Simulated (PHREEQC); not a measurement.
PHREEQC input (ion-association model, phreeqc.dat):

```
SOLUTION 1
  temp 25
  units mmol/kgw
  pH 7 charge
  K 55
  C(4) 6.3
  P 15
END
```

Output (species under 1e-12 mol/kgw left out):

```
Initial solution 1.

-----------------------------Solution composition------------------------------

	Elements           Molality       Moles

	C(4)              6.300e-03   6.300e-03
	K                 5.500e-02   5.500e-02
	P                 1.500e-02   1.500e-02

----------------------------Description of solution----------------------------

                                       pH  =  11.667      Charge balance
                                       pe  =   4.000
    Specific Conductance (µS/cm,  25°C)  = 6420
                        Density (g/cm³)  =   1.00070
                               Volume (L)  =   1.00337
                        Activity of water  =   0.999
                 Ionic strength (mol/kgw)  =   8.839e-02
                       Mass of water (kg)  =   1.000e+00
                 Total alkalinity (eq/kg)  =   4.000e-02
                       Total CO2 (mol/kg)  =   6.300e-03
                       Temperature (°C)  =  25.00
                  Electrical balance (eq)  =  -2.621e-13
 Percent error, 100*(Cat-|An|)/(Cat+|An|)  =  -0.00
                               Iterations  =  10
                                  Total H  = 1.110272e+02
                                  Total O  = 5.559121e+01

----------------------------Distribution of species----------------------------

                                               Log       Log       Log    mole V
   Species          Molality    Activity  Molality  Activity     Gamma  cm³/mol

   OH-             6.092e-03   4.696e-03    -2.215    -2.328    -0.113     -3.76
   H+              2.592e-12   2.152e-12   -11.586   -11.667    -0.081      0.00
   H2O             5.551e+01   9.986e-01     1.744    -0.001     0.000     18.07
C(4)          6.300e-03
   CO3-2           6.158e-03   2.468e-03    -2.211    -2.608    -0.397     -4.23
   HCO3-           1.423e-04   1.133e-04    -3.847    -3.946    -0.099     25.14
   CO2             5.377e-10   5.488e-10    -9.269    -9.261     0.009     34.43
K             5.500e-02
   K+              5.467e-02   4.227e-02    -1.262    -1.374    -0.112      9.23
   KHPO4-          3.330e-04   2.650e-04    -3.478    -3.577    -0.099     38.46
P             1.500e-02
   HPO4-2          8.216e-03   3.215e-03    -2.085    -2.493    -0.408      7.71
   PO4-3           6.451e-03   6.734e-04    -2.190    -3.172    -0.981    -21.07
   KHPO4-          3.330e-04   2.650e-04    -3.478    -3.577    -0.099     38.46
   H2PO4-          1.401e-07   1.114e-07    -6.854    -6.953    -0.099     33.56

------------------------------Saturation indices-------------------------------

  Phase               SI** log IAP   log K(298 K,   1 atm)

  CO2(g)           -7.79     -9.26   -1.47  CO2
  H2(g)           -31.38    -34.48   -3.10  H2
  H2O(g)           -1.50     -0.00    1.50  H2O
  O2(g)           -20.52    -23.41   -2.89  O2

**For a gas, SI = log10(fugacity). Fugacity = pressure * phi / 1 atm.
  For ideal gases, phi = 1.
```

Precipitation was switched off in this run. Complexes and solids missing from the database can't appear. Rows of some solids may be left out of the saturation table. The pe isn't typed and stays at its default of 4, so the indices of metals, sulfur and redox gases mean little.
